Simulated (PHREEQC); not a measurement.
## Arsenic or selenium liquor

Dissolve 0.0063 mol H3AsO4, 0.00027 mol NaHCO3 and 0.00041 mol CuSO4 per kg of water at 20 °C. Closed to the air; pH follows from the charge balance.

Model: ion-association model, wateq4f.dat, run in PHREEQC.

Precipitation was switched off in this run.

Q: Predict the pH, ionic strength.

A: pH 2.47; ionic strength 0.00539 mol/kgw.

Q: In which forms is Cu present?

A: Cu+2 97 %, CuSO4 3.3 % of the Cu.

Species that the database lacks are ignored. The database has no arsenate complexes of Cu.
